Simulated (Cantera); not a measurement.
Input (Python, Cantera) and output of one run.

```python
import numpy as np
import cantera as ct

gas_names = [...]  # 109 gases of nasa_gas.yaml made of C, Cl, H, Si
cond_names = """
    C(gr) C6H6(L) C7H8(L) C8H18(L),n-octa Si(cr) Si(L) SiC(b)
""".split()


# ... load() reads the species with a 1 bar reference pressure and builds the phases ...
atoms = {
    'SiCl4': {'Si': 1, 'CL': 4},
    'C3H8': {'C': 3, 'H': 8},
    'H2': {'H': 2},
}
top_T = {'C(gr)': 4500, 'SiC(b)': 3050}  # K; cautious upper limits of use, not melting points


# ... equilibrate(T, P, feed) seeds the gas with the atoms and calls Mixture.equilibrate('TP', solver="vcs", rtol=1e-11, max_steps=5000) ...
results = []
P = 40000  # Pa
for T in [1748, 1823, 1898, 1973, 2048, 2123, 2198, 2273, 2348]:
    for m in [0.009, 0.012, 0.015, 0.019, 0.024, 0.031, 0.04, 0.052, 0.066, 0.085, 0.11]:
        feed = {'SiCl4': 1, 'C3H8': m, 'H2': 200}  # mol
        mix = equilibrate(T, P, feed)
        results.append((T, P, feed, dict(zip(mix.species_names, mix.species_moles))))

for T, P, feed, n in results:
    print(f"{T:7g} {feed['C3H8']:10.4g}  " + (" + ".join(c for c in cond_names if n.get(c, 0) > 1e-12) or "gas only"))
```

It prints:

```
   1748      0.009  Si(L) + SiC(b)
   1748      0.012  Si(L) + SiC(b)
   1748      0.015  Si(L) + SiC(b)
   1748      0.019  Si(L) + SiC(b)
   1748      0.024  Si(L) + SiC(b)
   1748      0.031  Si(L) + SiC(b)
   1748       0.04  Si(L) + SiC(b)
   1748      0.052  Si(L) + SiC(b)
   1748      0.066  Si(L) + SiC(b)
   1748      0.085  Si(L) + SiC(b)
   1748       0.11  Si(L) + SiC(b)
   1823      0.009  Si(L) + SiC(b)
   1823      0.012  Si(L) + SiC(b)
   1823      0.015  Si(L) + SiC(b)
   1823      0.019  Si(L) + SiC(b)
   1823      0.024  Si(L) + SiC(b)
   1823      0.031  Si(L) + SiC(b)
   1823       0.04  Si(L) + SiC(b)
   1823      0.052  Si(L) + SiC(b)
   1823      0.066  Si(L) + SiC(b)
   1823      0.085  Si(L) + SiC(b)
   1823       0.11  Si(L) + SiC(b)
   1898      0.009  Si(L) + SiC(b)
   1898      0.012  Si(L) + SiC(b)
   1898      0.015  Si(L) + SiC(b)
   1898      0.019  Si(L) + SiC(b)
   1898      0.024  Si(L) + SiC(b)
   1898      0.031  Si(L) + SiC(b)
   1898       0.04  Si(L) + SiC(b)
   1898      0.052  Si(L) + SiC(b)
   1898      0.066  Si(L) + SiC(b)
   1898      0.085  Si(L) + SiC(b)
   1898       0.11  Si(L) + SiC(b)
   1973      0.009  Si(L) + SiC(b)
   1973      0.012  Si(L) + SiC(b)
   1973      0.015  Si(L) + SiC(b)
   1973      0.019  Si(L) + SiC(b)
   1973      0.024  Si(L) + SiC(b)
   1973      0.031  Si(L) + SiC(b)
   1973       0.04  Si(L) + SiC(b)
   1973      0.052  Si(L) + SiC(b)
   1973      0.066  Si(L) + SiC(b)
   1973      0.085  Si(L) + SiC(b)
   1973       0.11  Si(L) + SiC(b)
   2048      0.009  Si(L) + SiC(b)
   2048      0.012  Si(L) + SiC(b)
   2048      0.015  Si(L) + SiC(b)
   2048      0.019  Si(L) + SiC(b)
   2048      0.024  Si(L) + SiC(b)
   2048      0.031  Si(L) + SiC(b)
   2048       0.04  Si(L) + SiC(b)
   2048      0.052  Si(L) + SiC(b)
   2048      0.066  Si(L) + SiC(b)
   2048      0.085  Si(L) + SiC(b)
   2048       0.11  Si(L) + SiC(b)
   2123      0.009  Si(L) + SiC(b)
   2123      0.012  Si(L) + SiC(b)
   2123      0.015  Si(L) + SiC(b)
   2123      0.019  Si(L) + SiC(b)
   2123      0.024  Si(L) + SiC(b)
   2123      0.031  Si(L) + SiC(b)
   2123       0.04  Si(L) + SiC(b)
   2123      0.052  Si(L) + SiC(b)
   2123      0.066  Si(L) + SiC(b)
   2123      0.085  Si(L) + SiC(b)
   2123       0.11  Si(L) + SiC(b)
   2198      0.009  Si(L) + SiC(b)
   2198      0.012  Si(L) + SiC(b)
   2198      0.015  Si(L) + SiC(b)
   2198      0.019  Si(L) + SiC(b)
   2198      0.024  Si(L) + SiC(b)
   2198      0.031  Si(L) + SiC(b)
   2198       0.04  Si(L) + SiC(b)
   2198      0.052  Si(L) + SiC(b)
   2198      0.066  Si(L) + SiC(b)
   2198      0.085  Si(L) + SiC(b)
   2198       0.11  Si(L) + SiC(b)
   2273      0.009  Si(L)
   2273      0.012  Si(L)
   2273      0.015  Si(L)
   2273      0.019  Si(L)
   2273      0.024  Si(L) + SiC(b)
   2273      0.031  Si(L) + SiC(b)
   2273       0.04  Si(L) + SiC(b)
   2273      0.052  Si(L) + SiC(b)
   2273      0.066  Si(L) + SiC(b)
   2273      0.085  Si(L) + SiC(b)
   2273       0.11  SiC(b)
   2348      0.009  gas only
   2348      0.012  gas only
   2348      0.015  gas only
   2348      0.019  gas only
   2348      0.024  gas only
   2348      0.031  gas only
   2348       0.04  gas only
   2348      0.052  gas only
   2348      0.066  SiC(b)
   2348      0.085  SiC(b)
   2348       0.11  SiC(b)
```

These are equilibrium values from Cantera (NASA tables, ideal gas, pure condensed phases), not measurements of a reactor. Mutual solubility and eutectic melting of coexisting phases are not modelled. The tables' values for SiCl3 are old estimates.
